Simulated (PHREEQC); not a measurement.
PHREEQC input (ion-association model, phreeqc.dat):

```
SOLUTION 1
  temp 65
  units mmol/kgw
  pH 7 charge
  Cl 14
  Na 14
END
```

Output (species under 1e-08 mol/kgw left out):

```
Initial solution 1.

-----------------------------Solution composition------------------------------

	Elements           Molality       Moles

	Cl                1.400e-02   1.400e-02
	Na                1.400e-02   1.400e-02

----------------------------Description of solution----------------------------

                                       pH  =   6.446      Charge balance
                                       pe  =   4.000
    Specific Conductance (µS/cm,  65°C)  = 3325
                        Density (g/cm³)  =   0.98110
                               Volume (L)  =   1.02009
                        Activity of water  =   1.000
                 Ionic strength (mol/kgw)  =   1.400e-02
                       Mass of water (kg)  =   1.000e+00
                 Total alkalinity (eq/kg)  =  -9.172e-18
                       Temperature (°C)  =  65.00
                  Electrical balance (eq)  =   1.517e-16
 Percent error, 100*(Cat-|An|)/(Cat+|An|)  =   0.00
                               Iterations  =   4
                                  Total H  = 1.110124e+02
                                  Total O  = 5.550622e+01

----------------------------Distribution of species----------------------------

                                               Log       Log       Log    mole V
   Species          Molality    Activity  Molality  Activity     Gamma  cm³/mol

   H+              4.002e-07   3.582e-07    -6.398    -6.446    -0.048      0.00
   OH-             4.002e-07   3.507e-07    -6.398    -6.455    -0.057     -3.95
   H2O             5.551e+01   9.995e-01     1.744    -0.000     0.000     18.37
Cl            1.400e-02
   Cl-             1.400e-02   1.228e-02    -1.854    -1.911    -0.057     18.04
Na            1.400e-02
   Na+             1.400e-02   1.233e-02    -1.854    -1.909    -0.055     -0.05

------------------------------Saturation indices-------------------------------

  Phase               SI** log IAP   log K(338 K,   1 atm)

  H2(g)           -21.06    -24.19   -3.14  H2
  H2O(g)           -0.61     -0.00    0.61  H2O
  Halite           -5.42     -3.82    1.60  NaCl
  O2(g)           -29.53    -32.61   -3.08  O2

**For a gas, SI = log10(fugacity). Fugacity = pressure * phi / 1 atm.
  For ideal gases, phi = 1.
```

This is a speciation only: nothing precipitates in the calculation. Constants without temperature data keep their 25 °C values here. Rows of some solids may be left out of the saturation table. The pe isn't typed and stays at its default of 4, so the indices of metals, sulfur and redox gases mean little. Solids whose constants lack an enthalpy keep their 25 °C log K in the table.
